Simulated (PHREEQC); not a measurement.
Part of a PHREEQC output (ion-association model, wateq4f.dat) (species under 1e-09 mol/kgw left out):

```
Initial solution 1.

-----------------------------Solution composition------------------------------

	Elements           Molality       Moles

	Cu(2)             1.500e-03   1.500e-03
	Fe(3)             1.120e-01   1.120e-01
	N(5)              7.100e-03   7.100e-03
	S(6)              1.680e-01   1.680e-01

----------------------------Description of solution----------------------------

                                       pH  =   2.324      Charge balance
                                       pe  =   4.000
                        Activity of water  =   0.997
                 Ionic strength (mol/kgw)  =   2.792e-01
                       Mass of water (kg)  =   1.000e+00
                 Total alkalinity (eq/kg)  =  -2.281e-01
                       Temperature (°C)  =  90.00
                  Electrical balance (eq)  =   6.296e-10
 Percent error, 100*(Cat-|An|)/(Cat+|An|)  =   0.00
                               Iterations  =  12
                                  Total H  = 1.111005e+02
                                  Total O  = 5.624148e+01

----------------------------Distribution of species----------------------------

                                               Log       Log       Log    mole V
   Species          Molality    Activity  Molality  Activity     Gamma  cm³/mol

   H+              6.231e-03   4.747e-03    -2.205    -2.324    -0.118      0.00
   H2O             5.551e+01   9.966e-01     1.744    -0.001     0.000     18.66
Cu(2)         1.500e-03
   Cu+2            8.897e-04   2.261e-04    -3.051    -3.646    -0.595     (0)
   CuSO4           6.103e-04   6.508e-04    -3.214    -3.187     0.028     (0)
Fe(3)         1.120e-01
   FeSO4+          5.463e-02   3.755e-02    -1.263    -1.425    -0.163     (0)
   FeOH+2          1.515e-02   3.381e-03    -1.820    -2.471    -0.651     (0)
   Fe(SO4)2-       1.405e-02   9.869e-03    -1.852    -2.006    -0.153     (0)
   Fe2(OH)2+4      9.611e-03   3.390e-05    -2.017    -4.470    -2.453     (0)
   FeHSO4+2        3.292e-03   8.023e-04    -2.483    -3.096    -0.613     (0)
   Fe(OH)2+        2.553e-03   1.779e-03    -2.593    -2.750    -0.157     (0)
   Fe+3            1.246e-03   1.078e-04    -2.905    -3.968    -1.063     (0)
   Fe3(OH)4+5      6.222e-04   9.159e-08    -3.206    -7.038    -3.832     (0)
   Fe(OH)3         4.618e-07   4.925e-07    -6.336    -6.308     0.028     (0)
N(5)          7.100e-03
   NO3-            7.100e-03   4.471e-03    -2.149    -2.350    -0.201     (0)
S(6)          1.680e-01
   FeSO4+          5.463e-02   3.755e-02    -1.263    -1.425    -0.163     (0)
   SO4-2           4.484e-02   9.753e-03    -1.348    -2.011    -0.662     (0)
   HSO4-           3.654e-02   2.465e-02    -1.437    -1.608    -0.171     (0)
   Fe(SO4)2-       1.405e-02   9.869e-03    -1.852    -2.006    -0.153     (0)
   FeHSO4+2        3.292e-03   8.023e-04    -2.483    -3.096    -0.613     (0)
   CuSO4           6.103e-04   6.508e-04    -3.214    -3.187     0.028     (0)

------------------------------Saturation indices-------------------------------

  Phase               SI** log IAP   log K(363 K,   1 atm)

  Antlerite       -11.95     -3.66    8.29  Cu3(OH)4SO4
  Brochantite     -18.00     -2.66   15.34  Cu4(OH)6SO4
  Chalcanthite     -3.21     -5.66   -2.45  CuSO4:5H2O
  Cu(OH)2          -5.64      1.00    6.64  Cu(OH)2
  Cu2(OH)3NO3      -9.64     -2.67    6.96  Cu2(OH)3NO3
  CuOCuSO4        -11.52     -4.66    6.86  CuO:CuSO4
  CuSO4            -6.29     -5.66    0.63  CuSO4
  Fe(OH)3(a)       -1.89      3.00    4.89  Fe(OH)3
  Goethite          5.90      3.00   -2.90  FeOOH
  H2(g)           -12.65    -16.03   -3.38  H2
  H2O(g)           -0.13     -0.00    0.13  H2O
  Hematite         14.06      6.00   -8.05  Fe2O3
  JarositeH         8.31     -4.32  -12.63  (H3O)Fe3(SO4)2(OH)6
  Langite         -14.26     -2.66   11.59  Cu4(OH)6SO4:H2O
  Maghemite        -0.38      6.00    6.39  Fe2O3
  O2(g)           -39.99    -43.10   -3.11  O2
  Tenorite         -4.62      1.00    5.62  CuO

**For a gas, SI = log10(fugacity). Fugacity = pressure * phi / 1 atm.
  For ideal gases, phi = 1.
```

Task: What share of the Fe does its main species hold, and what mean charge does dissolved Fe carry?

Result: FeSO4+ holds 49 % of the Fe; over all its species the charge per Fe is 1.12.

No solid was allowed to form. The solution is supersaturated, for example in Hematite (slow to form), Goethite (slow to form), so a real one may precipitate; this is no full list. Species that the database lacks are ignored. Away from 25 °C the constants follow the database's enthalpies or fits; those with neither stay at their 25 °C values. Rows of some solids may be left out of the saturation table. The pe isn't typed and stays at its default of 4, so the indices of metals, sulfur and redox gases mean little. Solids whose constants lack an enthalpy keep their 25 °C log K in the table.
